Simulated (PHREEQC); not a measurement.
Part of a PHREEQC output (ion-association model, wateq4f.dat) (species under 1e-09 mol/kgw left out):

```
Initial solution 1.

-----------------------------Solution composition------------------------------

	Elements           Molality       Moles

	B                 3.960e-04   3.960e-04
	C(4)              4.826e-02   4.826e-02  Equilibrium with CO2(g)
	Cl                1.040e-03   1.040e-03
	Mg                5.200e-04   5.200e-04
	Na                1.980e-04   1.980e-04
	S(6)              1.700e-02   1.700e-02

----------------------------Description of solution----------------------------

                                       pH  =   1.657      Charge balance
                                       pe  =   4.000
                        Activity of water  =   0.998
                 Ionic strength (mol/kgw)  =   3.497e-02
                       Mass of water (kg)  =   1.000e+00
                 Total alkalinity (eq/kg)  =  -3.380e-02
                       Total CO2 (mol/kg)  =   4.826e-02
                       Temperature (°C)  =  13.00
                  Electrical balance (eq)  =  -3.731e-12
 Percent error, 100*(Cat-|An|)/(Cat+|An|)  =  -0.00
                               Iterations  =  12
                                  Total H  = 1.110474e+02
                                  Total O  = 5.567193e+01

----------------------------Distribution of species----------------------------

                                               Log       Log       Log    mole V
   Species          Molality    Activity  Molality  Activity     Gamma  cm³/mol

   H+              2.530e-02   2.202e-02    -1.597    -1.657    -0.060      0.00
   H2O             5.551e+01   9.984e-01     1.744    -0.001     0.000     18.03
B             3.960e-04
   H3BO3           3.960e-04   3.992e-04    -3.402    -3.399     0.003     (0)
C(4)          4.826e-02
   CO2             4.826e-02   4.865e-02    -1.316    -1.313     0.003     (0)
   HCO3-           9.513e-07   8.091e-07    -6.022    -6.092    -0.070     (0)
   MgHCO3+         2.168e-09   1.823e-09    -8.664    -8.739    -0.075     (0)
Cl            1.040e-03
   Cl-             1.040e-03   8.720e-04    -2.983    -3.059    -0.077     (0)
Mg            5.200e-04
   Mg+2            3.750e-04   2.000e-04    -3.426    -3.699    -0.273     (0)
   MgSO4           1.450e-04   1.461e-04    -3.839    -3.835     0.003     (0)
   MgHCO3+         2.168e-09   1.823e-09    -8.664    -8.739    -0.075     (0)
Na            1.980e-04
   Na+             1.942e-04   1.643e-04    -3.712    -3.784    -0.073     (0)
   NaSO4-          3.847e-06   3.272e-06    -5.415    -5.485    -0.070     (0)
S(6)          1.700e-02
   HSO4-           8.504e-03   7.182e-03    -2.070    -2.144    -0.073     (0)
   SO4-2           8.347e-03   4.301e-03    -2.078    -2.366    -0.288     (0)
   MgSO4           1.450e-04   1.461e-04    -3.839    -3.835     0.003     (0)
   NaSO4-          3.847e-06   3.272e-06    -5.415    -5.485    -0.070     (0)

------------------------------Saturation indices-------------------------------

  Phase               SI** log IAP   log K(286 K,   1 atm)

  Brucite         -18.06     -0.39   17.67  Mg(OH)2
  CO2(g)           -0.00     -1.31   -1.31  CO2
  Epsomite         -3.84     -6.07   -2.23  MgSO4:7H2O
  H2(g)           -11.31    -14.41   -3.10  H2
  H2O(g)           -1.83     -0.00    1.83  H2O
  Halite           -8.40     -6.84    1.55  NaCl
  Magnesite       -10.75    -18.59   -7.84  MgCO3
  Mirabilite       -8.24     -9.94   -1.70  Na2SO4:10H2O
  Nahcolite        -9.21     -9.88   -0.66  NaHCO3
  Natron          -20.67    -22.46   -1.79  Na2CO3:10H2O
  O2(g)           -64.80    -67.60   -2.79  O2
  Thenardite       -9.77     -9.94   -0.16  Na2SO4
  Thermonatrite   -22.67    -22.46    0.21  Na2CO3:H2O
  Trona           -32.09    -32.33   -0.24  NaHCO3:Na2CO3:2H2O

**For a gas, SI = log10(fugacity). Fugacity = pressure * phi / 1 atm.
  For ideal gases, phi = 1.
```

**Question.** What share of the S does its main species hold, and what mean charge does dissolved S carry?

**Answer.** HSO4- holds 50 % of the S; over all its species the charge per S is -1.48.

This is a speciation only: nothing precipitates in the calculation. Constants without temperature data keep their 25 °C values here. Rows of some solids may be left out of the saturation table. The pe isn't typed and stays at its default of 4, so the indices of metals, sulfur and redox gases mean little. Solids whose constants lack an enthalpy keep their 25 °C log K in the table.
